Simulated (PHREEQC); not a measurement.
Part of a PHREEQC output (ion-association model, phreeqc.dat) (species under 1e-09 mol/kgw left out):

```
Initial solution 1.

-----------------------------Solution composition------------------------------

	Elements           Molality       Moles

	Cd                4.300e-03   4.300e-03
	Cl                1.960e-02   1.960e-02
	Na                1.100e-02   1.100e-02

----------------------------Description of solution----------------------------

                                       pH  =   5.794      Charge balance
                                       pe  =   4.000
    Specific Conductance (µS/cm,  62°C)  = 3674
                        Density (g/cm³)  =   0.98326
                               Volume (L)  =   1.01848
                        Activity of water  =   0.999
                 Ionic strength (mol/kgw)  =   1.930e-02
                       Mass of water (kg)  =   1.000e+00
                 Total alkalinity (eq/kg)  =   3.610e-16
                       Temperature (°C)  =  62.00
                  Electrical balance (eq)  =   8.260e-15
 Percent error, 100*(Cat-|An|)/(Cat+|An|)  =   0.00
                               Iterations  =   5
                                  Total H  = 1.110124e+02
                                  Total O  = 5.550622e+01

----------------------------Distribution of species----------------------------

                                               Log       Log       Log    mole V
   Species          Molality    Activity  Molality  Activity     Gamma  cm³/mol

   H+              1.817e-06   1.605e-06    -5.741    -5.794    -0.054      0.00
   OH-             7.779e-08   6.690e-08    -7.109    -7.175    -0.066     -3.84
   H2O             5.551e+01   9.994e-01     1.744    -0.000     0.000     18.34
Cd            4.300e-03
   CdCl+           2.104e-03   1.817e-03    -2.677    -2.741    -0.064     12.39
   Cd+2            2.065e-03   1.148e-03    -2.685    -2.940    -0.255    -17.83
   CdCl2           1.264e-04   1.269e-04    -3.898    -3.896     0.002     23.14
   CdCl3-          2.260e-06   1.952e-06    -5.646    -5.710    -0.064     52.19
   CdOHCl          9.384e-07   9.426e-07    -6.028    -6.026     0.002     (0)
   CdOH+           7.908e-07   6.829e-07    -6.102    -6.166    -0.064     (0)
   Cd2OH+3         9.546e-09   2.550e-09    -8.020    -8.594    -0.573     (0)
Cl            1.960e-02
   Cl-             1.724e-02   1.484e-02    -1.764    -1.828    -0.065     18.15
   CdCl+           2.104e-03   1.817e-03    -2.677    -2.741    -0.064     12.39
   CdCl2           1.264e-04   1.269e-04    -3.898    -3.896     0.002     23.14
   CdCl3-          2.260e-06   1.952e-06    -5.646    -5.710    -0.064     52.19
   CdOHCl          9.384e-07   9.426e-07    -6.028    -6.026     0.002     (0)
Na            1.100e-02
   Na+             1.100e-02   9.527e-03    -1.959    -2.021    -0.062     -0.09

------------------------------Saturation indices-------------------------------

  Phase               SI** log IAP   log K(335 K,   1 atm)

  Cd(OH)2          -5.00      8.65   13.65  Cd(OH)2
  H2(g)           -19.74    -22.88   -3.14  H2
  H2O(g)           -0.67     -0.00    0.67  H2O
  Halite           -5.45     -3.85    1.60  NaCl
  O2(g)           -32.93    -36.00   -3.07  O2

**For a gas, SI = log10(fugacity). Fugacity = pressure * phi / 1 atm.
  For ideal gases, phi = 1.
```

Question: What share of the Cl does its main species hold, and what mean charge does dissolved Cl carry?

Answer: Cl- holds 88 % of the Cl; over all its species the charge per Cl is -0.77.

Precipitation was switched off in this run. Species that the database lacks are ignored. Away from 25 °C the constants follow the database's enthalpies or fits; those with neither stay at their 25 °C values. Rows of some solids may be left out of the saturation table. The pe isn't typed and stays at its default of 4, so the indices of metals, sulfur and redox gases mean little. The printed conductance leaves out ions that have no diffusion coefficient in the database. Solids whose constants lack an enthalpy keep their 25 °C log K in the table.
